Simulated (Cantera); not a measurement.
## Premixed flame

A freely propagating, adiabatic, planar premixed flame of 9.26 % C2H6, 23.1 % O2, 67.6 % N2, equivalence ratio 1.4, unburnt at 300 K and 1.97 atm; mixture-averaged transport, grid criteria slope 0.08 and curve 0.16, no radiation.

Computed with Cantera and GRI-Mech 3.0 (53 species, 325 reactions). Burning velocities carry a grid error of a few per cent, more on coarse grids.

| z (mm) | T (K) | u (m/s) | x C2H6 | x O2 | x N2O | x NO | x CO2 | x C2H |
|---|---|---|---|---|---|---|---|---|
| -0.609 | 300 | 0.391 | 0.0925 | 0.231 | <1e-8 | <1e-8 | 2.94e-8 | <1e-8 |
| -0.406 | 301 | 0.394 | 0.0921 | 0.230 | <1e-8 | <1e-8 | 1.37e-6 | <1e-8 |
| -0.305 | 312 | 0.410 | 0.0914 | 0.228 | <1e-8 | <1e-8 | 2.24e-5 | <1e-8 |
| -0.203 | 411 | 0.551 | 0.0879 | 0.217 | <1e-8 | 1.38e-7 | 0.000419 | <1e-8 |
| -0.102 | 976 | 1.37 | 0.0588 | 0.157 | 1.01e-8 | 4.97e-6 | 0.00592 | <1e-8 |
| -0.0508 | 1451 | 2.11 | 0.0239 | 0.101 | 2.33e-8 | 1.40e-5 | 0.0141 | 7.20e-8 |
| 0 | 1863 | 2.79 | 0.00158 | 0.0461 | 3.67e-8 | 2.70e-5 | 0.0261 | 3.60e-6 |
| 0.0508 | 2071 | 3.12 | 1.09e-5 | 0.0159 | 3.60e-8 | 4.75e-5 | 0.0378 | 7.60e-6 |
| 0.102 | 2144 | 3.22 | 2.00e-7 | 0.00518 | 3.04e-8 | 7.00e-5 | 0.0463 | 3.51e-6 |
| 0.203 | 2181 | 3.27 | <1e-8 | 0.000832 | 2.25e-8 | 0.000100 | 0.0544 | 3.75e-7 |
| 0.406 | 2202 | 3.29 | <1e-8 | 0.000265 | 1.64e-8 | 0.000123 | 0.0578 | <1e-8 |
| 0.812 | 2223 | 3.32 | <1e-8 | 0.000146 | 1.25e-8 | 0.000134 | 0.0580 | <1e-8 |
| 1.62 | 2241 | 3.34 | <1e-8 | 6.78e-5 | <1e-8 | 0.000138 | 0.0578 | <1e-8 |
x: mole fraction of selected species; z is measured from the peak of heat release.

laminar burning velocity: 39.0 cm/s
thermal thickness: 0.203 mm
peak x(C2H): 7.87e-6
grid points: 159
